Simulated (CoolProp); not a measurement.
The fluid at 298.15 K and 9.74 MPa is throttled through a valve to 1.85 MPa with no heat exchange. The same conditions are run with several fluids, on thermodynamics alone (safety and materials aside).

The numbers come from the reference Helmholtz-energy equation of state of each fluid (nitrous oxide: Lemmon 2006; vinyl chloride: Thol 2022; R1234ze(E): Thol 2016; sulfur hexafluoride: Guder 2009; propylene glycol: Eisenbach 2021) in CoolProp.

| fluid | temperature change (K) | final phase | final density (kg/m³) |
|---|---|---|---|
| nitrous oxide | ? | ? | 132 |
| vinyl chloride | +2.3 | liquid | 898 |
| R1234ze(E) | +1.2 | liquid | 1170 |
| sulfur hexafluoride | -10.1 | two-phase, vapour fraction 0.112 | 770 |
| propylene glycol | ? | liquid | ? |

Fill in the missing entries.


- nitrous oxide, temperature change (K): -44.0
- nitrous oxide, final phase: two-phase, vapour fraction 0.332
- propylene glycol, temperature change (K): +2.4
- propylene glycol, final density (kg/m³): 1030
